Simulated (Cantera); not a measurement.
Input: 1 mol FeCl2, a varied amount of H2O, 0.28 mol N2, equilibrated at 23.0 Pa.

Equilibrium computed with Cantera from the NASA thermochemical tables; the gas is ideal and each condensed phase is pure. Candidate condensed phases: Fe, FeCl2, FeCl3, FeO, Fe(OH)2, Fe(OH)3, Fe2O3, Fe3O4, H2O, NH4Cl; 37 gas species. Mutual solubility and eutectic melting of coexisting phases are not modelled. The tables' stoichiometric FeO is somewhat more stable than real wüstite, so its field is too wide. FeO: taken at fixed stoichiometry. The numbers say what is thermodynamically allowed, not how fast it happens.

Stable condensed phases, one row left out:

```
T in °C \ n(H2O) in mol
         0.33 0.41 0.52 0.66 0.83  1.1  1.3  1.7  2.1  2.7  3.4
   1502     A    A    A    A    A    A    A    A    A    A    A
   1452     A    A    A    A    A    A    A    A    A    A    A
   1402     A    A    A    A    A    A    A    A    A    A    A
   1302     A    A    A    A    A    A    A    B    B    B    B
   1252     A    A    A    A    A    B    B    B    B    B    B
   1202     A    A    A    B    B    B    B    B    B    B    B
   1152     A    A    B    B    B    B    B    B    B    B    B
   1102     B    B    B    B    B    B    B    B    B    B    B
   1052     B    B    B    B    B    B    B    B    B    B    B
```

A: FeO; B: FeO + Fe3O4.

Give the row for 1352 °C.

0.33: FeO; 0.41: FeO; 0.52: FeO; 0.66: FeO; 0.83: FeO; 1.1: FeO; 1.3: FeO; 1.7: FeO; 2.1: FeO; 2.7: FeO; 3.4: FeO + Fe3O4.
